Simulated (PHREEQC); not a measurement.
4 g of hydrous ferric oxide (600 m²/g; 0.2 weak and 0.005 strong sites per Fe, Dzombak-Morel constants, diffuse double layer) in 1 kg of water with 0.3 mol/kgw of an inert sodium salt and 1.8e-05 mol CdCl2, at 25 °C; the pH is set by adding NaOH or the inert anion's acid. Oxygen alone is held at its pressure in air (log pO2 = -0.68). CO2 from the air is kept out. Nothing may precipitate in this run.

The series has 17 steps of pH, from 4 to 12.

The numbers come from PHREEQC with the ion-association model, wateq4f.dat.

Question: Near which pH is half of the Cd sorbed, and on which side is more sorbed?

Answer: Near pH 5.7, with more sorbed at higher pH.
